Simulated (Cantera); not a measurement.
Input (Python, Cantera) and output of one run.

```python
import numpy as np
import cantera as ct

gas_names = """
    H2O2 H O2
""".split()
cond_names = """
    Ba(cr) Ba(L) BaO2H2(s) BaO2H2(L) BaO(s) BaO(L)
""".split()


# ... load() reads the species with a 1 bar reference pressure and builds the phases ...
species = {s.name: s for s in load("nasa_gas.yaml", gas_names) + load("nasa_condensed.yaml", cond_names)}
# Each term lists the table entries of one substance; the one whose range holds T is used.
reactions = {
    'H2O2(g) + Ba = Ba(OH)2':
        [(-1, ['H2O2']), (-1, ['Ba(cr)', 'Ba(L)']), (1, ['BaO2H2(s)', 'BaO2H2(L)'])],
    '2 Ba(OH)2 = 2 BaO + 4 H(g) + O2(g)':
        [(-2, ['BaO2H2(s)', 'BaO2H2(L)']), (2, ['BaO(s)', 'BaO(L)']), (4, ['H']), (1, ['O2'])],
}


def pick(names, T):
    return next(species[n] for n in names if species[n].thermo.min_temp <= T <= species[n].thermo.max_temp)


results = []
for label, terms in reactions.items():
    print(label)
    print("     T/K   dH/kJ  dS/(J/K)   dG/kJ   log10 K")
    for T in [300, 373, 573, 773, 973, 1173, 1373, 1573, 1773]:
        used = [(nu, pick(names, T)) for nu, names in terms]
        dH = sum(nu * s.thermo.h(T) for nu, s in used) / 1e6
        dS = sum(nu * s.thermo.s(T) for nu, s in used) / 1e3
        dG = dH - T * dS / 1e3
        logK = -dG * 1e6 / (ct.gas_constant * T * np.log(10))
        results.append((label, T, dH, dS, dG, logK, [s.name for _, s in used]))
        print(f"{T:8g} {dH:8.1f} {dS:8.1f} {dG:8.1f} {logK:8.2f}")
```

It prints:

```
H2O2(g) + Ba = Ba(OH)2
     T/K   dH/kJ  dS/(J/K)   dG/kJ   log10 K
     300   -809.9   -189.6   -753.1   131.12
     373   -807.5   -182.2   -739.5   103.56
     573   -800.1   -166.5   -704.7    64.24
     773   -775.0   -129.5   -674.9    45.61
     973   -766.4   -119.6   -650.1    34.90
    1173   -766.8   -120.4   -625.5    27.85
    1373   -759.9   -115.0   -602.0    22.90
    1573   -753.5   -110.6   -579.5    19.24
    1773   -747.5   -107.1   -557.7    16.43
2 Ba(OH)2 = 2 BaO + 4 H(g) + O2(g)
     T/K   dH/kJ  dS/(J/K)   dG/kJ   log10 K
     300   1668.4    594.0   1490.2  -259.46
     373   1668.1    593.3   1446.8  -202.61
     573   1664.7    586.0   1328.9  -121.14
     773   1623.3    525.5   1217.1   -82.25
     973   1612.8    513.4   1113.3   -59.77
    1173   1603.2    504.3   1011.6   -45.05
    1373   1594.2    497.3    911.5   -34.68
    1573   1586.0    491.7    812.6   -26.98
    1773   1578.5    487.2    714.7   -21.06
```

Cantera with NASA thermochemical tables; ideal gases at 1 bar, condensed phases pure. Condensed species are held in their standard states even where they would react or evaporate.
